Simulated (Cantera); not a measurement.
**Ignition delay**

Mixture: C₂H₄ : O₂ : N₂ = 1 : 3.41 : 12.8 (molar parts), at 2.20 bar, adiabatic and at constant volume. Ignition delay is the time to a rise of 400 K.

Cantera simulation using GRI-Mech 3.0 (53 species, 325 reactions); the numbers are that mechanism's predictions, not measurements. GRI-Mech 3.0 was tuned for natural gas; its chemistry of ethylene as a main component is partial and can be far from experiment.

```csv
T0 (K),delay (ms)
1275,0.0999
1350,0.0409
1425,0.0236
1500,0.0158
1575,0.0114
```

The apparent activation energy between 1425 and 1575 K is 91 kJ/mol.
